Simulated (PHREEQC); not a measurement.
PHREEQC input (ion-association model, wateq4f.dat):

```
SOLUTION_MASTER_SPECIES
  An  An-  0  An  62.0  # stands for a non-complexing anion
SOLUTION_SPECIES
  An- = An-
    -log_k 0
    -gamma 3.0 0
PHASES
  Fix_H+
    H+ = H+
    -log_k 0
SOLUTION 1
  temp 25
  units mmol/kgw
  pH 7 charge
  Cl 0.198
  Cd 0.099
  S(6) 0.037
  Ag 0.074
  Na 300
  An 300
END
SELECTED_OUTPUT 1
  -reset false
  -pH true
  -pe true
  -ionic_strength true
  -water true
  -totals Ag Cd Cl Na S S(-2) S(6)
  -molalities Hfo_wOH Hfo_wOH2+ Hfo_wO- Hfo_sOH Hfo_sOH2+ Hfo_sO- Hfo_wSO4- Hfo_wOHSO4-2 Hfo_sOCd+ Hfo_wOCd+
    Hfo_sOAg Hfo_wOAg
  -saturation_indices Cd(OH)2 CdOHCl Cerargyrite Ag2O Ag2SO4 Halite Mirabilite
USER_PUNCH 1
  -headings sigma psi
  10 PUNCH EDL("sigma", "Hfo"), EDL("psi", "Hfo")
PRINT
  -reset false
USE solution 1
SURFACE 1
  Hfo_wOH 3.59551e-05 600 0.016
  Hfo_sOH 8.98876e-07
EQUILIBRIUM_PHASES 1
  Fix_H+ -4 HAn 10
    -force_equality true
  O2(g) -0.68 10
END
# ... the last block is repeated for the other 16 points of pH, with NaOH or the acid as the point needs
```

Selected output (columns that matter, 15 of 17 rows; pH added in front):

```
pH	mu	Ag	Cd	Na	S	m_Hfo_wOH	si_Cd(OH)2	si_CdOHCl	si_Cerargyrite	si_Ag2O	si_Halite	si_Mirabilite	sigma	psi
4	0.30052	7.4e-05	9.9e-05	0.3	3.3236e-05	1.2294e-06	-10.204	-7.9651	1.5227	-13.248	-6.1404	-5.4765	0.2793	0.11174
4.5	0.30043	7.3997e-05	9.8996e-05	0.3	3.3705e-05	3.3009e-06	-9.204	-7.465	1.5227	-12.248	-6.1404	-5.4696	0.26388	0.10891
5	0.3004	7.3983e-05	9.8971e-05	0.3	3.4554e-05	7.4026e-06	-8.2041	-6.9651	1.5226	-11.248	-6.1403	-5.4586	0.23496	0.10314
5.5	0.30039	7.3929e-05	9.8823e-05	0.3	3.5586e-05	1.3205e-05	-7.2048	-6.4658	1.5223	-10.249	-6.1403	-5.4457	0.19433	0.093797
6.5	0.30038	7.3881e-05	9.806e-05	0.3	3.6801e-05	2.3298e-05	-5.2082	-5.4692	1.5221	-8.2495	-6.1403	-5.4311	0.10658	0.065724
7	0.30037	7.388e-05	9.6904e-05	0.3	3.6944e-05	2.5329e-05	-4.2134	-4.9744	1.5221	-7.2495	-6.1403	-5.4294	0.071906	0.049461
7.5	0.30037	7.3785e-05	9.283e-05	0.30001	3.6979e-05	2.3336e-05	-3.2324	-4.4933	1.5215	-6.2507	-6.1402	-5.4289	0.053588	0.038977
8	0.30036	7.3592e-05	8.682e-05	0.30002	3.6988e-05	1.5698e-05	-2.2625	-4.0233	1.5205	-5.253	-6.1401	-5.4288	0.050666	0.037163
8.5	0.30036	7.3406e-05	8.2185e-05	0.30003	3.6994e-05	7.4778e-06	-1.2895	-3.5502	1.5194	-4.2553	-6.14	-5.4286	0.05084	0.037272
9	0.30037	7.3296e-05	7.9841e-05	0.30005	3.6998e-05	2.8392e-06	-0.3123	-3.0731	1.5185	-3.2569	-6.14	-5.4285	0.050565	0.037099
9.5	0.30039	7.3226e-05	7.9009e-05	0.30009	3.6999e-05	9.9142e-07	0.6494	-2.6117	1.5173	-2.2588	-6.1403	-5.4284	0.049203	0.036238
10.5	0.30077	7.2701e-05	7.9757e-05	0.30059	3.7e-05	1.7058e-07	2.1907	-2.0711	1.5061	-0.2798	-6.1402	-5.4271	0.031182	0.024017
11	0.30176	7.1388e-05	8.1604e-05	0.30165	3.7e-05	1.1572e-07	2.4995	-2.2599	1.4805	0.6643	-6.1365	-5.4251	0.006695	0.0053283
11.5	0.30495	6.8561e-05	8.4553e-05	0.30488	3.7e-05	9.4836e-08	2.5966	-2.6582	1.3919	1.478	-6.1276	-5.4194	-0.024394	-0.018916
12	0.31511	6.6163e-05	8.7754e-05	0.31507	3.7e-05	8.5633e-08	2.597	-3.1501	1.103	1.885	-6.1065	-5.4019	-0.064732	-0.044664
```

Along this series the solution becomes supersaturated in solids that the run did not let form, among them Cd(OH)2, Cerargyrite, Ag2O.
